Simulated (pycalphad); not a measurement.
Computed with pycalphad from the COST 507 light-alloy database (1999), at 1 atm. The data set is of 1999 and partly superseded. The system is extrapolated from its subsystems; higher-order compounds may be missing. Diffusion is slow at the low end, where real alloys seldom reach equilibrium.

Molar enthalpy of Ti-7.44Si-10.81Fe (at.%) in equilibrium (SER reference):

| T (°C) | H (kJ/mol) | phases |
|---|---|---|
| 1977 | 66.10 | liquid |
| 1897 | 62.52 | liquid |
| 1817 | 58.93 | liquid |
| 1737 | 55.34 | liquid |
| 1657 | 51.76 | liquid |
| 1577 | 48.18 | liquid |
| 1497 | 44.64 | liquid |
| 1417 | 41.20 | liquid |
| 1337 | 37.86 | liquid |
| 1297 | 36.24 | liquid |
| 1257 | 34.66 | liquid |
| 1177 | 25.19 | bcc + liquid + SI3TI5 |
| 1097 | 17.91 | bcc + SI3TI5 |
| 1057 | 16.60 | bcc + SI3TI5 |
| 1017 | 15.30 | bcc + SI3TI5 |
| 937 | 12.73 | bcc + SI3TI5 |
| 857 | 9.66 | bcc + SITI3 + SI3TI5 |
| 777 | 6.96 | bcc + SITI3 |
| 697 | 4.43 | bcc + SITI3 + FETI |
| 617 | 1.66 | bcc + SITI3 + FETI |
| 537 | -4.64 | hcp + SITI3 + FETI |
| 457 | -7.04 | hcp + SITI3 + FETI |
| 377 | -9.38 | hcp + SITI3 + FETI |
| 297 | -11.66 | hcp + SITI3 + FETI |

Cooling from 1257 °C to 1097 °C, across the freezing range, releases 16.7 kJ/mol, or 354 J/g. The slope is 40 J/(mol K) in the liquid and 33 J/(mol K) just below the solidus, where it includes any heat of precipitation. Liquidus 1251 °C, solidus 1134 °C. Changes were sought between steps of 40 K, so a narrower field can be missed.

Database names, with the compositions (at.%) that they take in these runs: SI3TI5: Ti 63 Si 36; SITI3: Ti 75 Si 25; FETI: Ti 50 Fe 50.
